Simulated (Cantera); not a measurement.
A Cantera script and what it prints.

```python
import numpy as np
import cantera as ct

gas_names = """
    NO2 N O
""".split()
cond_names = """
    Hg(cr) Hg(L) HgO(s)
""".split()


# ... load() reads the species with a 1 bar reference pressure and builds the phases ...
species = {s.name: s for s in load("nasa_gas.yaml", gas_names) + load("nasa_condensed.yaml", cond_names)}
# Each term lists the table entries of one substance; the one whose range holds T is used.
reactions = {
    '2 Hg + NO2(g) = 2 HgO + N(g)':
        [(-2, ['Hg(cr)', 'Hg(L)']), (-1, ['NO2']), (2, ['HgO(s)']), (1, ['N'])],
    'HgO = Hg + O(g)':
        [(-1, ['HgO(s)']), (1, ['Hg(cr)', 'Hg(L)']), (1, ['O'])],
}


def pick(names, T):
    return next(species[n] for n in names if species[n].thermo.min_temp <= T <= species[n].thermo.max_temp)


results = []
for label, terms in reactions.items():
    print(label)
    print("     T/K   dH/kJ  dS/(J/K)   dG/kJ   log10 K")
    for T in [300, 448, 498, 548, 598, 648, 698]:
        used = [(nu, pick(names, T)) for nu, names in terms]
        dH = sum(nu * s.thermo.h(T) for nu, s in used) / 1e6
        dS = sum(nu * s.thermo.s(T) for nu, s in used) / 1e3
        dG = dH - T * dS / 1e3
        logK = -dG * 1e6 / (ct.gas_constant * T * np.log(10))
        results.append((label, T, dH, dS, dG, logK, [s.name for _, s in used]))
        print(f"{T:8g} {dH:8.1f} {dS:8.1f} {dG:8.1f} {logK:8.2f}")
```

Result:

```
2 Hg + NO2(g) = 2 HgO + N(g)
     T/K   dH/kJ  dS/(J/K)   dG/kJ   log10 K
     300    256.9    -98.3    286.4   -49.87
     448    260.0    -90.2    300.4   -35.02
     498    261.2    -87.5    304.8   -31.97
     548    262.6    -85.0    309.1   -29.46
     598    264.0    -82.5    313.3   -27.37
     648    265.4    -80.2    317.4   -25.58
     698    266.9    -78.0    321.3   -24.05
HgO = Hg + O(g)
     T/K   dH/kJ  dS/(J/K)   dG/kJ   log10 K
     300    340.0    166.8    289.9   -50.48
     448    340.3    167.7    265.1   -30.91
     498    340.1    167.5    256.7   -26.93
     548    339.9    167.1    248.4   -23.67
     598    339.7    166.6    240.0   -20.97
     648    339.4    166.1    231.7   -18.68
     698    339.0    165.6    223.4   -16.72
```

Standard-state values (1 bar) from the NASA 1993 polynomials, evaluated with Cantera. Condensed species are held in their standard states even where they would react or evaporate.
